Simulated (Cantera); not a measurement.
A perfectly stirred reactor is fed with C2H4 : O2 : N2 = 1 : 4.17 : 50 (molar parts), equivalence ratio 0.72, at 0.310 bar; it is adiabatic with a 500 K inlet, and is followed from long to short residence time, starting on the burning branch (τ in s: 0.048, 0.027, 0.015, 0.0086, 0.0048, 0.0027, 0.0015, 0.00087, 0.00049, 0.00028, 0.00016, 8.8e-05, 5e-05).

Detailed kinetics in Cantera: GRI-Mech 3.0 (53 species, 325 reactions). GRI-Mech 3.0 was tuned for natural gas; its chemistry of ethylene as a main component is partial and can be far from experiment.

Task: What does this change do: pressure from 0.310 bar to 10.0 bar?

Result: 
```json
[
 {"quantity": "blow-out, bracketed by the residence times tried", "before": "burning at 15.0 ms, out at 8.60 ms", "after": "burning at 48.0 ms, out at 27.0 ms"},
 {"quantity": "x(C2H4) at τ = 48.0 ms", "before": "4.28e-5", "after": "0.000507"},
 {"quantity": "x(O2) at τ = 48.0 ms", "before": "0.0228", "after": "0.0267"},
 {"quantity": "x(H2O2) at τ = 48.0 ms", "before": "3.96e-7", "after": "1.60e-5"},
 {"quantity": "x(CO2) at τ = 48.0 ms", "before": "0.0333", "after": "0.0276"},
 {"quantity": "x(CH2) at τ = 48.0 ms", "before": "1.30e-7", "after": "6.88e-10"},
 {"quantity": "x(C2H4) at τ = 1.50 ms", "before": "0.0181", "after": "0.0181"},
 {"quantity": "x(O2) at τ = 1.50 ms", "before": "0.0756", "after": "0.0756"},
 {"quantity": "x(H2O2) at τ = 1.50 ms", "before": "<1e-12", "after": "<1e-12"},
 {"quantity": "x(CO2) at τ = 1.50 ms", "before": "<1e-12", "after": "<1e-12"},
 {"quantity": "x(CH2) at τ = 1.50 ms", "before": "<1e-12", "after": "<1e-12"}
]
```
